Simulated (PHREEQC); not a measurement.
Part of a PHREEQC output (ion-association model, phreeqc.dat) (species under 1e-09 mol/kgw left out):

```
Initial solution 1.

-----------------------------Solution composition------------------------------

	Elements           Molality       Moles

	C(4)              3.800e-03   3.800e-03
	K                 3.800e-03   3.800e-03
	Na                4.800e-02   4.800e-02
	S(6)              2.400e-02   2.400e-02

----------------------------Description of solution----------------------------

                                       pH  =   8.133      Charge balance
                                       pe  =   4.000
    Specific Conductance (µS/cm,  20°C)  = 4371
                        Density (g/cm³)  =   1.00157
                               Volume (L)  =   1.00222
                        Activity of water  =   0.999
                 Ionic strength (mol/kgw)  =   7.132e-02
                       Mass of water (kg)  =   1.000e+00
                 Total alkalinity (eq/kg)  =   3.800e-03
                       Total CO2 (mol/kg)  =   3.800e-03
                       Temperature (°C)  =  20.00
                  Electrical balance (eq)  =   1.388e-17
 Percent error, 100*(Cat-|An|)/(Cat+|An|)  =   0.00
                               Iterations  =   8
                                  Total H  = 1.110161e+02
                                  Total O  = 5.561357e+01

----------------------------Distribution of species----------------------------

                                               Log       Log       Log    mole V
   Species          Molality    Activity  Molality  Activity     Gamma  cm³/mol

   OH-             1.177e-06   9.276e-07    -5.929    -6.033    -0.103     -4.04
   H+              8.771e-09   7.371e-09    -8.057    -8.133    -0.076      0.00
   H2O             5.551e+01   9.987e-01     1.744    -0.001     0.000     18.05
C(4)          3.800e-03
   HCO3-           3.636e-03   2.944e-03    -2.439    -2.531    -0.092     24.66
   NaHCO3          6.202e-05   6.304e-05    -4.208    -4.200     0.007      1.80
   CO2             5.149e-05   5.234e-05    -4.288    -4.281     0.007     34.19
   CO3-2           3.915e-05   1.682e-05    -4.407    -4.774    -0.367     -4.84
   NaCO3-          1.118e-05   8.967e-06    -4.952    -5.047    -0.096     -1.01
K             3.800e-03
   K+              3.595e-03   2.840e-03    -2.444    -2.547    -0.102      9.03
   KSO4-           2.054e-04   1.663e-04    -3.687    -3.779    -0.092     34.17
Na            4.800e-02
   Na+             4.591e-02   3.700e-02    -1.338    -1.432    -0.094     -1.43
   NaSO4-          2.019e-03   1.635e-03    -2.695    -2.786    -0.092     15.94
   NaHCO3          6.202e-05   6.304e-05    -4.208    -4.200     0.007      1.80
   NaCO3-          1.118e-05   8.967e-06    -4.952    -5.047    -0.096     -1.01
S(6)          2.400e-02
   SO4-2           2.178e-02   9.105e-03    -1.662    -2.041    -0.379     14.65
   NaSO4-          2.019e-03   1.635e-03    -2.695    -2.786    -0.092     15.94
   KSO4-           2.054e-04   1.663e-04    -3.687    -3.779    -0.092     34.17
   HSO4-           7.311e-09   5.864e-09    -8.136    -8.232    -0.096     40.11

------------------------------Saturation indices-------------------------------

  Phase               SI** log IAP   log K(293 K,   1 atm)

  CO2(g)           -2.87     -4.28   -1.41  CO2
  H2(g)           -24.30    -27.39   -3.09  H2
  H2O(g)           -1.63     -0.00    1.63  H2O
  O2(g)           -36.38    -39.24   -2.85  O2

**For a gas, SI = log10(fugacity). Fugacity = pressure * phi / 1 atm.
  For ideal gases, phi = 1.
```

Q: What share of the K does its main species hold, and what mean charge does dissolved K carry?

A: K+ holds 95 % of the K; over all its species the charge per K is 0.89.

No solid was allowed to form. Complexes and solids missing from the database can't appear. Rows of some solids may be left out of the saturation table. The pe isn't typed and stays at its default of 4, so the indices of metals, sulfur and redox gases mean little.
